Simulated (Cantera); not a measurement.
**SiF₄ + NO + O₃ (silicon oxide and oxynitride deposition)**

Charge: 1 mol SiF₄, a varied amount of NO, 1.1 mol O₃, equilibrated at 0.00240 bar.

Cantera equilibrium calculation (NASA polynomials, part measured and part estimated; ideal gas, pure solids and liquids). Candidate condensed phases: Si, SiO₂, Si₂N₂O, Si₃N₄; 28 gas species. The tables' values for SiF₂, SiF₃ are old estimates. The tables hold silica as quartz up to 1696 K and as liquid above; real silica turns to tridymite and cristobalite and melts near 1996 K. Kinetics and transport are ignored.

Question: Map the stable condensed phases over T = 1325, 1350, 1375, 1400, 1425, 1450, 1475, 1500, 1525, 1550, 1575, 1600, 1625 °C and n(NO) in mol = 0.47, 0.6, 0.77, 0.99, 1.3, 1.6, 2.1, 2.6, 3.4, 4.3, 5.5, 7.1.

Answer: 
```
T in °C \ n(NO) in mol
         0.47  0.6 0.77 0.99  1.3  1.6  2.1  2.6  3.4  4.3  5.5  7.1
   1625     A    A    A    A    A    A    A    A    B    B    B    B
   1600     A    A    A    A    A    A    B    B    B    B    B    B
   1575     A    A    A    A    B    B    B    B    B    B    B    B
   1550     A    A    A    A    B    B    B    B    B    B    B    B
   1525     A    A    A    A    B    B    B    B    B    B    B    B
   1500     A    A    A    A    A    B    B    B    B    B    B    B
   1475     A    A    A    A    A    A    B    B    B    B    B    B
   1450     A    A    A    A    A    A    A    A    B    B    B    B
   1425     A    A    A    A    A    A    A    A    A    B    B    B
   1400     A    A    A    A    A    A    A    A    A    A    A    B
   1375     A    A    A    A    A    A    A    A    A    A    A    A
   1350     A    A    A    A    A    A    A    A    A    A    A    A
   1325     A    A    A    A    A    A    A    A    A    A    A    A
```
A: gas only; B: SiO₂.
